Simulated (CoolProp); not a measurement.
The fluid at 358.46 K and 0.0179 MPa (gas) is heated at constant pressure to 381.6 K. The same conditions are run with several fluids, on thermodynamics alone (safety and materials aside).

Values from CoolProp's reference Helmholtz-energy equation of state of each fluid (toluene: Lemmon 2006; diethyl ether: Thol 2014; R365MFC: Lemmon 2016; dimethyl carbonate: Zhou 2011; CH3F (R41): Lemmon 2006).

Question: Rank toluene, diethyl ether, R365MFC, dimethyl carbonate, CH3F (R41) by heat (kJ/kg), highest first.

Answer: diethyl ether (43.2), toluene (32.7), dimethyl carbonate (31.6), CH3F (R41) (28.6), R365MFC (25.8)

```csv
fluid,final density (kg/m³)
toluene,0.524
diethyl ether,0.420
R365MFC,0.838
dimethyl carbonate,0.510
CH3F (R41),0.192
```
